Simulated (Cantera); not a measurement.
Input (Python, Cantera) and output of one run.

```python
import numpy as np
import cantera as ct

gas_names = [...]  # 151 gases of nasa_gas.yaml made of C, H, N, O, Si
cond_names = """
    C(gr) C6H6(L) C7H8(L) C8H18(L),n-octa H2O(s) H2O(L) Si(cr) Si(L) SiC(b) SiO2(Lqz) SiO2(hqz) SiO2(L)
    Si2N2O(s) Si3N4(a)
""".split()


# ... load() reads the species with a 1 bar reference pressure and builds the phases ...
atoms = {
    'Si3N4': {'Si': 3, 'N': 4},
    'CO2': {'C': 1, 'O': 2},
    'H2': {'H': 2},
}
top_T = {'C(gr)': 4500, 'SiC(b)': 3050, 'Si2N2O(s)': 2100, 'Si3N4(a)': 2400}  # K; cautious upper limits of use, not melting points


# ... equilibrate(T, P, feed) seeds the gas with the atoms and calls Mixture.equilibrate('TP', solver="vcs", rtol=1e-11, max_steps=5000) ...
results = []
P = 101325  # Pa
for T in [975, 1025, 1075, 1125, 1175, 1225, 1275, 1325, 1375, 1425]:
    for m in [0.14, 0.16, 0.19, 0.23, 0.27, 0.32, 0.38, 0.46, 0.54, 0.64, 0.76, 0.9, 1.1]:
        feed = {'Si3N4': 1, 'CO2': m, 'H2': 3.4}  # mol
        mix = equilibrate(T, P, feed)
        results.append((T, P, feed, dict(zip(mix.species_names, mix.species_moles))))

for T, P, feed, n in results:
    print(f"{T:7g} {feed['CO2']:10.4g}  " + (" + ".join(c for c in cond_names if n.get(c, 0) > 1e-12) or "gas only"))
```

Result:

```
    975       0.14  Si2N2O(s) + Si3N4(a)
    975       0.16  Si2N2O(s) + Si3N4(a)
    975       0.19  Si2N2O(s) + Si3N4(a)
    975       0.23  Si2N2O(s) + Si3N4(a)
    975       0.27  Si2N2O(s) + Si3N4(a)
    975       0.32  C(gr) + Si2N2O(s) + Si3N4(a)
    975       0.38  C(gr) + Si2N2O(s) + Si3N4(a)
    975       0.46  C(gr) + Si2N2O(s) + Si3N4(a)
    975       0.54  C(gr) + Si2N2O(s) + Si3N4(a)
    975       0.64  C(gr) + Si2N2O(s) + Si3N4(a)
    975       0.76  C(gr) + SiO2(hqz) + Si2N2O(s)
    975        0.9  C(gr) + SiO2(hqz) + Si2N2O(s)
    975        1.1  C(gr) + SiO2(hqz) + Si2N2O(s)
   1025       0.14  Si2N2O(s) + Si3N4(a)
   1025       0.16  Si2N2O(s) + Si3N4(a)
   1025       0.19  Si2N2O(s) + Si3N4(a)
   1025       0.23  C(gr) + Si2N2O(s) + Si3N4(a)
   1025       0.27  C(gr) + Si2N2O(s) + Si3N4(a)
   1025       0.32  C(gr) + Si2N2O(s) + Si3N4(a)
   1025       0.38  C(gr) + Si2N2O(s) + Si3N4(a)
   1025       0.46  C(gr) + Si2N2O(s) + Si3N4(a)
   1025       0.54  C(gr) + Si2N2O(s) + Si3N4(a)
   1025       0.64  C(gr) + Si2N2O(s) + Si3N4(a)
   1025       0.76  C(gr) + SiO2(hqz) + Si2N2O(s)
   1025        0.9  C(gr) + SiO2(hqz) + Si2N2O(s)
   1025        1.1  C(gr) + SiO2(hqz) + Si2N2O(s)
   1075       0.14  C(gr) + Si2N2O(s) + Si3N4(a)
   1075       0.16  C(gr) + Si2N2O(s) + Si3N4(a)
   1075       0.19  C(gr) + Si2N2O(s) + Si3N4(a)
   1075       0.23  C(gr) + Si2N2O(s) + Si3N4(a)
   1075       0.27  C(gr) + Si2N2O(s) + Si3N4(a)
   1075       0.32  C(gr) + Si2N2O(s) + Si3N4(a)
   1075       0.38  C(gr) + Si2N2O(s) + Si3N4(a)
   1075       0.46  C(gr) + Si2N2O(s) + Si3N4(a)
   1075       0.54  C(gr) + Si2N2O(s) + Si3N4(a)
   1075       0.64  C(gr) + Si2N2O(s) + Si3N4(a)
   1075       0.76  C(gr) + SiO2(hqz) + Si2N2O(s)
   1075        0.9  C(gr) + SiO2(hqz) + Si2N2O(s)
   1075        1.1  C(gr) + SiO2(hqz) + Si2N2O(s)
   1125       0.14  C(gr) + Si2N2O(s) + Si3N4(a)
   1125       0.16  C(gr) + Si2N2O(s) + Si3N4(a)
   1125       0.19  C(gr) + Si2N2O(s) + Si3N4(a)
   1125       0.23  C(gr) + Si2N2O(s) + Si3N4(a)
   1125       0.27  C(gr) + Si2N2O(s) + Si3N4(a)
   1125       0.32  C(gr) + Si2N2O(s) + Si3N4(a)
   1125       0.38  C(gr) + Si2N2O(s) + Si3N4(a)
   1125       0.46  C(gr) + Si2N2O(s) + Si3N4(a)
   1125       0.54  C(gr) + Si2N2O(s) + Si3N4(a)
   1125       0.64  C(gr) + Si2N2O(s) + Si3N4(a)
   1125       0.76  C(gr) + SiO2(hqz) + Si2N2O(s)
   1125        0.9  C(gr) + SiO2(hqz) + Si2N2O(s)
   1125        1.1  C(gr) + SiO2(hqz) + Si2N2O(s)
   1175       0.14  C(gr) + Si2N2O(s) + Si3N4(a)
   1175       0.16  C(gr) + Si2N2O(s) + Si3N4(a)
   1175       0.19  C(gr) + Si2N2O(s) + Si3N4(a)
   1175       0.23  C(gr) + Si2N2O(s) + Si3N4(a)
   1175       0.27  C(gr) + Si2N2O(s) + Si3N4(a)
   1175       0.32  C(gr) + Si2N2O(s) + Si3N4(a)
   1175       0.38  C(gr) + Si2N2O(s) + Si3N4(a)
   1175       0.46  C(gr) + Si2N2O(s) + Si3N4(a)
   1175       0.54  C(gr) + Si2N2O(s) + Si3N4(a)
   1175       0.64  C(gr) + Si2N2O(s) + Si3N4(a)
   1175       0.76  C(gr) + SiO2(hqz) + Si2N2O(s)
   1175        0.9  C(gr) + SiO2(hqz) + Si2N2O(s)
   1175        1.1  C(gr) + SiO2(hqz) + Si2N2O(s)
   1225       0.14  C(gr) + Si2N2O(s) + Si3N4(a)
   1225       0.16  C(gr) + Si2N2O(s) + Si3N4(a)
   1225       0.19  C(gr) + Si2N2O(s) + Si3N4(a)
   1225       0.23  C(gr) + Si2N2O(s) + Si3N4(a)
   1225       0.27  C(gr) + Si2N2O(s) + Si3N4(a)
   1225       0.32  C(gr) + Si2N2O(s) + Si3N4(a)
   1225       0.38  C(gr) + Si2N2O(s) + Si3N4(a)
   1225       0.46  C(gr) + Si2N2O(s) + Si3N4(a)
   1225       0.54  C(gr) + Si2N2O(s) + Si3N4(a)
   1225       0.64  C(gr) + Si2N2O(s) + Si3N4(a)
   1225       0.76  C(gr) + Si2N2O(s)
   1225        0.9  C(gr) + SiO2(hqz) + Si2N2O(s)
   1225        1.1  C(gr) + SiO2(hqz) + Si2N2O(s)
   1275       0.14  C(gr) + Si2N2O(s) + Si3N4(a)
   1275       0.16  C(gr) + Si2N2O(s) + Si3N4(a)
   1275       0.19  C(gr) + Si2N2O(s) + Si3N4(a)
   1275       0.23  C(gr) + Si2N2O(s) + Si3N4(a)
   1275       0.27  C(gr) + Si2N2O(s) + Si3N4(a)
   1275       0.32  C(gr) + Si2N2O(s) + Si3N4(a)
   1275       0.38  C(gr) + Si2N2O(s) + Si3N4(a)
   1275       0.46  C(gr) + Si2N2O(s) + Si3N4(a)
   1275       0.54  C(gr) + Si2N2O(s) + Si3N4(a)
   1275       0.64  C(gr) + Si2N2O(s) + Si3N4(a)
   1275       0.76  C(gr) + Si2N2O(s)
   1275        0.9  C(gr) + SiO2(hqz) + Si2N2O(s)
   1275        1.1  C(gr) + SiO2(hqz) + Si2N2O(s)
   1325       0.14  C(gr) + Si2N2O(s) + Si3N4(a)
   1325       0.16  C(gr) + Si2N2O(s) + Si3N4(a)
   1325       0.19  C(gr) + Si2N2O(s) + Si3N4(a)
   1325       0.23  C(gr) + Si2N2O(s) + Si3N4(a)
   1325       0.27  C(gr) + Si2N2O(s) + Si3N4(a)
   1325       0.32  C(gr) + Si2N2O(s) + Si3N4(a)
   1325       0.38  C(gr) + Si2N2O(s) + Si3N4(a)
   1325       0.46  C(gr) + Si2N2O(s) + Si3N4(a)
   1325       0.54  C(gr) + Si2N2O(s) + Si3N4(a)
   1325       0.64  C(gr) + Si2N2O(s) + Si3N4(a)
   1325       0.76  C(gr) + Si2N2O(s)
   1325        0.9  C(gr) + SiO2(hqz) + Si2N2O(s)
   1325        1.1  C(gr) + SiO2(hqz) + Si2N2O(s)
   1375       0.14  C(gr) + Si2N2O(s) + Si3N4(a)
   1375       0.16  C(gr) + Si2N2O(s) + Si3N4(a)
   1375       0.19  C(gr) + Si2N2O(s) + Si3N4(a)
   1375       0.23  C(gr) + Si2N2O(s) + Si3N4(a)
   1375       0.27  C(gr) + Si2N2O(s) + Si3N4(a)
   1375       0.32  C(gr) + Si2N2O(s) + Si3N4(a)
   1375       0.38  C(gr) + Si2N2O(s) + Si3N4(a)
   1375       0.46  C(gr) + Si2N2O(s) + Si3N4(a)
   1375       0.54  C(gr) + Si2N2O(s) + Si3N4(a)
   1375       0.64  C(gr) + Si2N2O(s) + Si3N4(a)
   1375       0.76  C(gr) + Si2N2O(s)
   1375        0.9  C(gr) + SiO2(hqz) + Si2N2O(s)
   1375        1.1  C(gr) + SiO2(hqz) + Si2N2O(s)
   1425       0.14  C(gr) + Si2N2O(s) + Si3N4(a)
   1425       0.16  C(gr) + Si2N2O(s) + Si3N4(a)
   1425       0.19  C(gr) + Si2N2O(s) + Si3N4(a)
   1425       0.23  C(gr) + Si2N2O(s) + Si3N4(a)
   1425       0.27  C(gr) + Si2N2O(s) + Si3N4(a)
   1425       0.32  C(gr) + Si2N2O(s) + Si3N4(a)
   1425       0.38  C(gr) + Si2N2O(s) + Si3N4(a)
   1425       0.46  C(gr) + Si2N2O(s) + Si3N4(a)
   1425       0.54  C(gr) + Si2N2O(s) + Si3N4(a)
   1425       0.64  C(gr) + Si2N2O(s) + Si3N4(a)
   1425       0.76  C(gr) + Si2N2O(s)
   1425        0.9  C(gr) + Si2N2O(s)
   1425        1.1  C(gr) + SiO2(hqz) + Si2N2O(s)
```

Method: chemical equilibrium by Gibbs-energy minimisation in Cantera with the NASA 1993 tables (ideal gas, pure condensed phases). Mutual solubility and eutectic melting of coexisting phases are not modelled. The tables hold silica as quartz up to 1696 K and as liquid above; real silica turns to tridymite and cristobalite and melts near 1996 K.
